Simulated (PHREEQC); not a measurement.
Solution (20 °C and 50 atm): 0.4 mol Na2CO3, 1.3 mol Na2SO4 and 0.00071 mol H4SiO4 per kg of water. Closed to the air; pH follows from the charge balance.

Equilibrium calculation in PHREEQC: Pitzer model, pitzer.dat.

**Question.** Give the saturation index SI = log(IAP/K) of Mirabilite (Na2SO4:10H2O), Trona (Na3H(CO3)2:2H2O), SiO2(a) (SiO2), before anything precipitates. Which could form?

**Answer.** Mirabilite +0.01; Trona -3.40; SiO2(a) -2.66. Supersaturated: Mirabilite. (pH 11.45.)

In brines, pH and single-ion activities rest on the MacInnes convention. Under pressure, the constants of complexes without a molar volume in the database are unreliable.
